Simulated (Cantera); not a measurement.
A Cantera script and what it prints.

```python
import numpy as np
import cantera as ct

gas_names = [...]  # 109 gases of nasa_gas.yaml made of C, Cl, H, Si
cond_names = """
    C(gr) C6H6(L) C7H8(L) C8H18(L),n-octa Si(cr) Si(L) SiC(b)
""".split()


# ... load() reads the species with a 1 bar reference pressure and builds the phases ...
atoms = {
    'SiHCl3': {'Si': 1, 'H': 1, 'CL': 3},
    'C2H2': {'C': 2, 'H': 2},
    'H2': {'H': 2},
}
top_T = {'C(gr)': 4500, 'SiC(b)': 3050}  # K; cautious upper limits of use, not melting points


# ... equilibrate(T, P, feed) seeds the gas with the atoms and calls Mixture.equilibrate('TP', solver="vcs", rtol=1e-11, max_steps=5000) ...
results = []
P = 13332.2  # Pa
for T in [1375, 1425, 1475, 1525, 1575, 1625, 1675, 1725, 1775, 1825, 1875, 1925, 1975]:
    for m in [0.011, 0.034, 0.057, 0.081, 0.1, 0.13, 0.15, 0.17, 0.2, 0.22]:
        feed = {'SiHCl3': 1, 'C2H2': m, 'H2': 1.4}  # mol
        mix = equilibrate(T, P, feed)
        results.append((T, P, feed, dict(zip(mix.species_names, mix.species_moles))))

for T, P, feed, n in results:
    print(f"{T:7g} {feed['C2H2']:10.4g}  " + (" + ".join(c for c in cond_names if n.get(c, 0) > 1e-12) or "gas only"))
```

Result:

```
   1375      0.011  Si(cr) + SiC(b)
   1375      0.034  Si(cr) + SiC(b)
   1375      0.057  Si(cr) + SiC(b)
   1375      0.081  SiC(b)
   1375        0.1  SiC(b)
   1375       0.13  SiC(b)
   1375       0.15  SiC(b)
   1375       0.17  SiC(b)
   1375        0.2  SiC(b)
   1375       0.22  SiC(b)
   1425      0.011  Si(cr) + SiC(b)
   1425      0.034  Si(cr) + SiC(b)
   1425      0.057  SiC(b)
   1425      0.081  SiC(b)
   1425        0.1  SiC(b)
   1425       0.13  SiC(b)
   1425       0.15  SiC(b)
   1425       0.17  SiC(b)
   1425        0.2  SiC(b)
   1425       0.22  SiC(b)
   1475      0.011  Si(cr) + SiC(b)
   1475      0.034  SiC(b)
   1475      0.057  SiC(b)
   1475      0.081  SiC(b)
   1475        0.1  SiC(b)
   1475       0.13  SiC(b)
   1475       0.15  SiC(b)
   1475       0.17  SiC(b)
   1475        0.2  SiC(b)
   1475       0.22  SiC(b)
   1525      0.011  SiC(b)
   1525      0.034  SiC(b)
   1525      0.057  SiC(b)
   1525      0.081  SiC(b)
   1525        0.1  SiC(b)
   1525       0.13  SiC(b)
   1525       0.15  SiC(b)
   1525       0.17  SiC(b)
   1525        0.2  SiC(b)
   1525       0.22  SiC(b)
   1575      0.011  SiC(b)
   1575      0.034  SiC(b)
   1575      0.057  SiC(b)
   1575      0.081  SiC(b)
   1575        0.1  SiC(b)
   1575       0.13  SiC(b)
   1575       0.15  SiC(b)
   1575       0.17  SiC(b)
   1575        0.2  SiC(b)
   1575       0.22  SiC(b)
   1625      0.011  SiC(b)
   1625      0.034  SiC(b)
   1625      0.057  SiC(b)
   1625      0.081  SiC(b)
   1625        0.1  SiC(b)
   1625       0.13  SiC(b)
   1625       0.15  SiC(b)
   1625       0.17  SiC(b)
   1625        0.2  SiC(b)
   1625       0.22  SiC(b)
   1675      0.011  SiC(b)
   1675      0.034  SiC(b)
   1675      0.057  SiC(b)
   1675      0.081  SiC(b)
   1675        0.1  SiC(b)
   1675       0.13  SiC(b)
   1675       0.15  SiC(b)
   1675       0.17  SiC(b)
   1675        0.2  SiC(b)
   1675       0.22  SiC(b)
   1725      0.011  SiC(b)
   1725      0.034  SiC(b)
   1725      0.057  SiC(b)
   1725      0.081  SiC(b)
   1725        0.1  SiC(b)
   1725       0.13  SiC(b)
   1725       0.15  SiC(b)
   1725       0.17  SiC(b)
   1725        0.2  SiC(b)
   1725       0.22  SiC(b)
   1775      0.011  SiC(b)
   1775      0.034  SiC(b)
   1775      0.057  SiC(b)
   1775      0.081  SiC(b)
   1775        0.1  SiC(b)
   1775       0.13  SiC(b)
   1775       0.15  SiC(b)
   1775       0.17  SiC(b)
   1775        0.2  SiC(b)
   1775       0.22  SiC(b)
   1825      0.011  SiC(b)
   1825      0.034  SiC(b)
   1825      0.057  SiC(b)
   1825      0.081  SiC(b)
   1825        0.1  SiC(b)
   1825       0.13  SiC(b)
   1825       0.15  SiC(b)
   1825       0.17  SiC(b)
   1825        0.2  SiC(b)
   1825       0.22  SiC(b)
   1875      0.011  SiC(b)
   1875      0.034  SiC(b)
   1875      0.057  SiC(b)
   1875      0.081  SiC(b)
   1875        0.1  SiC(b)
   1875       0.13  SiC(b)
   1875       0.15  SiC(b)
   1875       0.17  SiC(b)
   1875        0.2  SiC(b)
   1875       0.22  SiC(b)
   1925      0.011  SiC(b)
   1925      0.034  SiC(b)
   1925      0.057  SiC(b)
   1925      0.081  SiC(b)
   1925        0.1  SiC(b)
   1925       0.13  SiC(b)
   1925       0.15  SiC(b)
   1925       0.17  SiC(b)
   1925        0.2  SiC(b)
   1925       0.22  SiC(b)
   1975      0.011  SiC(b)
   1975      0.034  SiC(b)
   1975      0.057  SiC(b)
   1975      0.081  SiC(b)
   1975        0.1  SiC(b)
   1975       0.13  SiC(b)
   1975       0.15  SiC(b)
   1975       0.17  SiC(b)
   1975        0.2  SiC(b)
   1975       0.22  SiC(b)
```

Cantera equilibrium calculation (NASA polynomials, part measured and part estimated; ideal gas, pure solids and liquids). Mutual solubility and eutectic melting of coexisting phases are not modelled. The tables' values for SiCl3 are old estimates.
